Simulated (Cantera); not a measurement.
Cantera run, input and output.

```python
import numpy as np
import cantera as ct

gas = ct.Solution("gri30.yaml")
gas.TPX = 1675, 500000, {'C2H4': 1, 'O2': 5.45, 'N2': 20.5}
reactor = ct.IdealGasReactor(gas, energy="on", clone=False)
net = ct.ReactorNet([reactor])
net.rtol, net.atol = 1e-08, 1e-16
show = ['C2H4', 'O2', 'CO', 'H2', 'CH4', 'CH2O']
times = np.geomspace(4e-06, 4, 13)

steps = ct.SolutionArray(gas, extra=["t"])
rows = []
print(f"{'t/s':>10s}{'T/K':>9s}{'P/Pa':>11s}" + "".join(f"{s:>11s}" for s in show))
for t in times:
    while net.time < t:
        t_next = net.step()
        steps.append(gas.state, t=t_next)
    rows.append([np.interp(t, steps.t, y) for y in (steps.T, steps.P, *steps(*show).X.T)])
    print(f"{t:10.3e}{rows[-1][0]:9.1f}{rows[-1][1]:11.4g}" + "".join(f"{x:11.3e}" for x in rows[-1][2:]))
rate = np.gradient(steps.T, steps.t)
print("integrator steps:", len(steps.t))
if steps.T.max() > steps.T[0] + 200:
    print(f"time of steepest temperature rise: {steps.t[rate.argmax()]:.4e} s")
gas.TPX = 1675, 500000, {'C2H4': 1, 'O2': 5.45, 'N2': 20.5}
gas.equilibrate("UV")
print(f"equilibrium (UV): T = {gas.T:.1f} K  " + "  ".join(f"{s} {gas[s].X[0]:.3e}" for s in show))
```

It prints:

```
       t/s      T/K       P/Pa       C2H4         O2         CO         H2        CH4       CH2O
 4.000e-06   1779.0  5.358e+05  2.436e-02  1.861e-01  8.716e-03  4.865e-03  2.737e-04  1.674e-03
 1.265e-05   2834.5  8.671e+05  3.526e-24  9.075e-02  2.052e-02  3.010e-03  1.668e-16  1.697e-10
 4.000e-05   2915.3  8.869e+05  1.159e-24  8.845e-02  1.573e-02  2.342e-03  1.554e-16  1.316e-10
 1.265e-04   2903.2  8.827e+05  1.057e-24  8.478e-02  1.543e-02  2.307e-03  1.489e-16  1.267e-10
 4.000e-04   2887.8  8.773e+05  9.369e-25  8.016e-02  1.506e-02  2.264e-03  1.408e-16  1.207e-10
 1.265e-03   2883.5  8.758e+05  9.055e-25  7.888e-02  1.496e-02  2.253e-03  1.386e-16  1.190e-10
 4.000e-03   2883.4  8.757e+05  9.052e-25  7.887e-02  1.496e-02  2.253e-03  1.385e-16  1.190e-10
 1.265e-02   2883.4  8.757e+05  9.052e-25  7.887e-02  1.496e-02  2.253e-03  1.385e-16  1.190e-10
 4.000e-02   2883.4  8.757e+05  9.052e-25  7.887e-02  1.496e-02  2.253e-03  1.385e-16  1.190e-10
 1.265e-01   2883.4  8.757e+05  9.052e-25  7.887e-02  1.496e-02  2.253e-03  1.385e-16  1.190e-10
 4.000e-01   2883.4  8.757e+05  9.052e-25  7.887e-02  1.496e-02  2.253e-03  1.385e-16  1.190e-10
 1.265e+00   2883.4  8.757e+05  9.052e-25  7.887e-02  1.496e-02  2.253e-03  1.385e-16  1.190e-10
 4.000e+00   2883.4  8.757e+05  9.052e-25  7.887e-02  1.496e-02  2.253e-03  1.385e-16  1.190e-10
integrator steps: 1619
time of steepest temperature rise: 4.7714e-06 s
equilibrium (UV): T = 2883.4 K  C2H4 1.099e-24  O2 7.887e-02  CO 1.496e-02  H2 2.253e-03  CH4 1.975e-16  CH2O 1.190e-10
```

Detailed kinetics in Cantera: GRI-Mech 3.0 (53 species, 325 reactions). GRI-Mech 3.0 was tuned for natural gas; its chemistry of ethylene as a main component is partial and can be far from experiment.
